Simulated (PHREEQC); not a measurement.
Dissolve 0.038 mol/kgw H3AsO4, 0.000162 mol/kgw NaHCO3 and 0.00043 mol/kgw FeCl3 at 25 °C. Closed to the air; pH follows from the charge balance.

Model: ion-association model, wateq4f.dat, run in PHREEQC.

No solid was allowed to form.

**Question.** Predict the pH, ionic strength.

**Answer.** pH 1.95; ionic strength 0.0150 mol/kgw.

**Question.** In which forms is Fe present?

**Answer.** Fe+3 72 %, FeOH+2 26 %, FeCl+2 1.5 %, Fe(OH)2+ 0.5 % of the Fe.

Saturation is exceeded, for instance for Hematite (slow to form), Goethite (slow to form); the values hold only as long as no solid forms. The database's scorodite may be far more soluble than the real mineral, and it has no iron arsenate complexes; the constant wasn't checked at its source.
